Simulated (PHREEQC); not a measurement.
PHREEQC input (ion-association model, wateq4f.dat):

```
SOLUTION_MASTER_SPECIES
  Tma  Tma+  0  Tma  74.145  # tetramethylammonium, taken as a free cation
SOLUTION_SPECIES
  Tma+ = Tma+
    -log_k 0
    -gamma 4.0 0
SOLUTION 1
  temp 5
  units mmol/kgw
  pH 7 charge
  F 300.03
  Tma 0.63
  Si 44
  N(-3) 88
  Cl 3.7
  Na 6.4
END
```

Output (species under 1e-08 mol/kgw left out):

```
Initial solution 1.

-----------------------------Solution composition------------------------------

	Elements           Molality       Moles

	Cl                3.700e-03   3.700e-03
	F                 3.000e-01   3.000e-01
	N(-3)             8.800e-02   8.800e-02
	Na                6.400e-03   6.400e-03
	Si                4.400e-02   4.400e-02
	Tma               6.300e-04   6.300e-04

----------------------------Description of solution----------------------------

                                       pH  =   2.412      Charge balance
                                       pe  =   4.000
                        Activity of water  =   0.997
                 Ionic strength (mol/kgw)  =   1.438e-01
                       Mass of water (kg)  =   1.000e+00
                 Total alkalinity (eq/kg)  =  -2.087e-01
                       Temperature (°C)  =   5.00
                  Electrical balance (eq)  =  -1.722e-16
 Percent error, 100*(Cat-|An|)/(Cat+|An|)  =  -0.00
                               Iterations  =  12
                                  Total H  = 1.113971e+02
                                  Total O  = 5.550622e+01

----------------------------Distribution of species----------------------------

                                               Log       Log       Log    mole V
   Species          Molality    Activity  Molality  Activity     Gamma  cm³/mol

   H+              4.747e-03   3.869e-03    -2.324    -2.412    -0.089      0.00
   H2O             5.551e+01   9.969e-01     1.744    -0.001     0.000     18.02
Cl            3.700e-03
   Cl-             3.700e-03   2.751e-03    -2.432    -2.561    -0.129     (0)
F             3.000e-01
   SiF6-2          4.400e-02   1.513e-02    -1.357    -1.820    -0.464     (0)
   HF              2.215e-02   2.290e-02    -1.655    -1.640     0.014     (0)
   F-              7.525e-03   5.567e-03    -2.123    -2.254    -0.131     (0)
   H2F2            2.631e-03   2.720e-03    -2.580    -2.565     0.014     (0)
   HF2-            5.370e-04   3.973e-04    -3.270    -3.401    -0.131     (0)
   NaF             1.519e-05   1.571e-05    -4.818    -4.804     0.014     (0)
N(-3)         8.800e-02
   NH4+            8.800e-02   6.760e-02    -1.056    -1.170    -0.115     (0)
Na            6.400e-03
   Na+             6.385e-03   4.903e-03    -2.195    -2.310    -0.115     (0)
   NaF             1.519e-05   1.571e-05    -4.818    -4.804     0.014     (0)
Si            4.400e-02
   SiF6-2          4.400e-02   1.513e-02    -1.357    -1.820    -0.464     (0)
Tma           6.300e-04
   Tma+            6.300e-04   4.719e-04    -3.201    -3.326    -0.125     (0)

------------------------------Saturation indices-------------------------------

  Phase               SI** log IAP   log K(278 K,   1 atm)

  Chalcedony       -5.88     -9.68   -3.80  SiO2
  Cristobalite     -5.81     -9.68   -3.88  SiO2
  H2(g)           -12.82    -15.88   -3.06  H2
  H2O(g)           -2.07     -0.00    2.06  H2O
  Halite           -6.40     -4.87    1.53  NaCl
  NH3(g)          -10.86     -8.66    2.20  NH3
  O2(g)           -64.82    -67.54   -2.71  O2
  Quartz           -5.39     -9.68   -4.30  SiO2
  Silicagel        -6.43     -9.68   -3.25  SiO2
  SiO2(a)          -6.80     -9.68   -2.89  SiO2

**For a gas, SI = log10(fugacity). Fugacity = pressure * phi / 1 atm.
  For ideal gases, phi = 1.
```

This is a speciation only: nothing precipitates in the calculation. (CH3)4N+ isn't in the database: it is added as a free cation with an ion size of 4 Å. At this temperature some constants are extrapolated from 25 °C, and those without enthalpy data are left unchanged. SiF6-2 is the database's only silicon fluoride. Rows of some solids may be left out of the saturation table. The pe isn't typed and stays at its default of 4, so the indices of metals, sulfur and redox gases mean little. Solids whose constants lack an enthalpy keep their 25 °C log K in the table.
